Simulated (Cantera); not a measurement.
A perfectly stirred reactor is fed with C2H4 : O2 : N2 = 1 : 7.32 : 27.5 (molar parts), equivalence ratio 0.41, at 0.987 atm; it is adiabatic with a 800 K inlet, and is followed from long to short residence time, starting on the burning branch (τ in s: 0.06, 0.023, 0.0087, 0.0033, 0.0013, 0.00049, 0.00019, 7.2e-05, 2.8e-05).

Cantera simulation using GRI-Mech 3.0 (53 species, 325 reactions); the numbers are that mechanism's predictions, not measurements. GRI-Mech 3.0 was tuned for natural gas; its chemistry of ethylene as a main component is partial and can be far from experiment.

x: mole fraction; the columns are a selection and need not sum to one.

```json
[
 {"τ (s)": "0.060", "T (K)": "1810", "x C2H4": "4.95e-6", "x O2": "0.120", "x OH": "0.00132", "x CH2CO": "(withheld)", "x O": "0.000366", "x H": "2.72e-5"},
 {"τ (s)": "0.023", "T (K)": "1802", "x C2H4": "8.44e-6", "x O2": "0.120", "x OH": "0.00174", "x CH2CO": "(withheld)", "x O": "0.000660", "x H": "6.63e-5"},
 {"τ (s)": "0.0087", "T (K)": "1788", "x C2H4": "1.43e-5", "x O2": "0.120", "x OH": "0.00228", "x CH2CO": "(withheld)", "x O": "0.00118", "x H": "0.000161"},
 {"τ (s)": "0.0033", "T (K)": "1766", "x C2H4": "2.46e-5", "x O2": "0.120", "x OH": "0.00288", "x CH2CO": "(withheld)", "x O": "0.00203", "x H": "0.000372"},
 {"τ (s)": "0.0013", "T (K)": "1731", "x C2H4": "4.32e-5", "x O2": "0.121", "x OH": "0.00343", "x CH2CO": "(withheld)", "x O": "0.00320", "x H": "0.000773"},
 {"τ (s)": "0.00049", "T (K)": "1677", "x C2H4": "8.62e-5", "x O2": "0.122", "x OH": "0.00381", "x CH2CO": "(withheld)", "x O": "0.00459", "x H": "0.00146"},
 {"τ (s)": "0.00019", "T (K)": "1603", "x C2H4": "0.000206", "x O2": "0.126", "x OH": "0.00380", "x CH2CO": "(withheld)", "x O": "0.00525", "x H": "0.00218"},
 {"τ (s)": "7.2e-5", "T (K)": "1491", "x C2H4": "0.000847", "x O2": "0.135", "x OH": "0.00312", "x CH2CO": "(withheld)", "x O": "0.00333", "x H": "0.00215"},
 {"τ (s)": "2.8e-5", "T (K)": "800", "x C2H4": "0.0279", "x O2": "0.204", "x OH": "<1e-12", "x CH2CO": "<1e-12", "x O": "<1e-12", "x H": "<1e-12"}
]
```

Problem. What belongs in the gaps?

Solution. 
- 0.060, x CH2CO: 3.42e-6
- 0.023, x CH2CO: 6.33e-6
- 0.0087, x CH2CO: 1.14e-5
- 0.0033, x CH2CO: 1.97e-5
- 0.0013, x CH2CO: 3.28e-5
- 0.00049, x CH2CO: 5.70e-5
- 0.00019, x CH2CO: 0.000109
- 7.2e-5, x CH2CO: 0.000317
